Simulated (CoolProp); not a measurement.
The fluid at 298.15 K and 0.176 MPa is throttled through a valve to 0.0771 MPa with no heat exchange. The same conditions are run with several fluids, on thermodynamics alone (safety and materials aside).

Model: reference Helmholtz-energy equation of state of each fluid (dimethyl ether: Wu 2011; R1123: Akasaka 2020; chlorine: Thol 2021; normal hydrogen: Leachman 2009; C2F6 (R116): Lemmon 2006), in CoolProp.

```
fluid            temperature change (K)  final density (kg/m³)
---------------  ----------------------  ---------------------
dimethyl ether                        …                   1.47
R1123                                 …                      …
chlorine                           -3.0                      …
normal hydrogen                       …                 0.0627
C2F6 (R116)                        -0.8                   4.34
```

Fill in the missing entries.


- dimethyl ether, temperature change (K): -2.4
- R1123, temperature change (K): -1.3
- R1123, final density (kg/m³): 2.58
- chlorine, final density (kg/m³): 2.25
- normal hydrogen, temperature change (K): +0.0
